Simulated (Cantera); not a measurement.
A freely propagating, adiabatic, planar premixed flame of 10.6 % C₂H₄, 22.7 % O₂, 66.7 % N₂, equivalence ratio 1.4, unburnt at 575 K and 1.01 bar; mixture-averaged transport, grid criteria slope 0.08 and curve 0.16, no radiation.

Computed with Cantera and GRI-Mech 3.0 (53 species, 325 reactions). GRI-Mech 3.0 was tuned for natural gas; its chemistry of ethylene as a main component is partial and can be far from experiment. Burning velocities carry a grid error of a few per cent, more on coarse grids.

x: mole fraction of selected species; z is measured from the peak of heat release.

```tsv
z (mm)	T (K)	u (m/s)	x C₂H₄	x O₂	x CO₂	x H₂	x C₂H₆	x CH₄
-0.568	575	3.12	0.106	0.227	<1e-8	0.000344	<1e-8	2.49e-8
-0.379	575	3.12	0.106	0.226	9.40e-8	0.00154	2.25e-8	5.35e-7
-0.284	576	3.14	0.106	0.226	1.30e-6	0.00380	3.41e-7	4.65e-6
-0.189	586	3.21	0.105	0.224	1.60e-5	0.00922	4.53e-6	3.69e-5
-0.0947	?	4.50	0.0939	0.202	0.000888	0.0248	0.000254	0.000749
-0.0473	?	7.16	0.0661	0.158	0.00445	0.0371	0.000452	0.00196
0	?	10.2	0.0277	0.101	0.0111	0.0475	0.000141	0.00203
0.0473	?	12.6	0.00563	0.0573	0.0192	0.0500	1.11e-5	0.00108
0.0947	2267	13.9	0.000562	0.0309	0.0278	0.0475	4.04e-7	0.000366
0.189	2378	14.6	1.57e-6	0.0110	0.0432	0.0432	<1e-8	1.99e-5
0.379	2407	14.7	<1e-8	0.00519	0.0572	0.0439	<1e-8	3.19e-8
0.757	2431	14.8	<1e-8	0.00424	0.0614	0.0449	<1e-8	<1e-8
1.51	2465	14.9	<1e-8	0.00362	0.0622	0.0447	<1e-8	<1e-8
```

Fill in the missing entries.


- -0.0947, T (K): 803
- -0.0473, T (K): 1243
- 0, T (K): 1722
- 0.0473, T (K): 2070
